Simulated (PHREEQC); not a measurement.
Solution (25 °C): 0.041 mol/kgw H2SO4. Closed to the air; pH follows from the charge balance.

The numbers come from PHREEQC with the ion-association model, phreeqc.dat.

| quantity | before | after |
|---|---|---|
| pH | 1.35 | 1.32 |
| ionic strength (mol/kgw) | 0.0658 | 0.129 |
| HSO4- (mol/kgw) | 0.0286 | 0.0239 |
| SO4-2 (mol/kgw) | 0.0124 | 0.0117 |

Problem. Which change was made?
A. diluted 10-fold with water
B. diluted 2-fold with water
C. H2SO4 from 0.041 to 0.205 mol/kgw
D. H2SO4 replaced by KHSO4 at the same molality
E. 0.025 mol/kgw SrBr2 added

Solution. E, 0.025 mol/kgw SrBr2 added

This is a speciation only: nothing precipitates in the calculation. Some of these states are supersaturated (in Celestite, for instance).
